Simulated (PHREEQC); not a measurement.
A solution holds 0.69 mol CaCl2 and 0.069 mol H3BO3 per kg of water, at 25 °C. Closed to the air; pH follows from the charge balance.

Computed with PHREEQC (Pitzer model, pitzer.dat).

| quantity | before | after |
|---|---|---|
| pH | 4.49 | 4.45 |
| CaB(OH)4+ (mol/kgw) | 1.90e-5 | 2.25e-5 |
| B(OH)4- (mol/kgw) | 7.52e-6 | 4.46e-6 |
| B3O3(OH)4- (mol/kgw) | 2.10e-6 | 1.26e-6 |
| SI of Boric_acid,s (B(OH)3) | -1.02 | -1.13 |
| SI of Portlandite (Ca(OH)2) | -14.54 | -14.54 |

**Question.** What was changed between the two runs?
A. diluted 100-fold with water
B. CaCl2 from 0.69 to 0.069 mol/kgw
C. CaCl2 replaced by CaBr2 at the same molality
D. diluted 2-fold with water

**Answer.** C, CaCl2 replaced by CaBr2 at the same molality

This is a speciation only: nothing precipitates in the calculation. In brines, pH and single-ion activities rest on the MacInnes convention.
